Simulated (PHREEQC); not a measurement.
HCl is added in steps, without added water, to 1 kg of water holding 2.3 mol/kgw MgCl2, 0.037 mol/kgw NaHCO3 and 0.00025 mol/kgw H4SiO4, at 25 °C. The system is closed to CO2. No solid was allowed to form.

Base run: PHREEQC, Pitzer model, pitzer.dat. Each further column changes one thing. The table gives CO2 (mol/kgw).

| HCl added (mol) | base | NaHCO3 from 0.037 to 0.0185 mol/kgw | solids may form |
|---|---|---|---|
| 0 | 0.00493 | 0.00247 | 0.00493 |
| 0.004 | 0.00722 | 0.00503 | 0.00722 |
| 0.006 | 0.00857 | 0.00663 | 0.00857 |
| 0.01 | 0.0116 | 0.0102 | 0.0116 |
| 0.014 | 0.0150 | 0.0140 | 0.0150 |
| 0.016 | 0.0167 | 0.0160 | 0.0167 |
| 0.02 | 0.0204 | 0.0185 | 0.0204 |
| 0.024 | 0.0242 | 0.0185 | 0.0242 |
| 0.026 | 0.0261 | 0.0185 | 0.0261 |
| 0.03 | 0.0300 | 0.0185 | 0.0300 |
| 0.034 | 0.0340 | 0.0185 | 0.0340 |
| 0.036 | 0.0360 | 0.0185 | 0.0360 |
| 0.04 | 0.0370 | 0.0185 | 0.0370 |

In brines, pH and single-ion activities rest on the MacInnes convention. Solids allowed in the column 'solids may form': Bischofite, Brucite, Halite, Nesquehonite, Nahcolite, Natron, SiO2(a), Trona, MgCl2_4H2O.
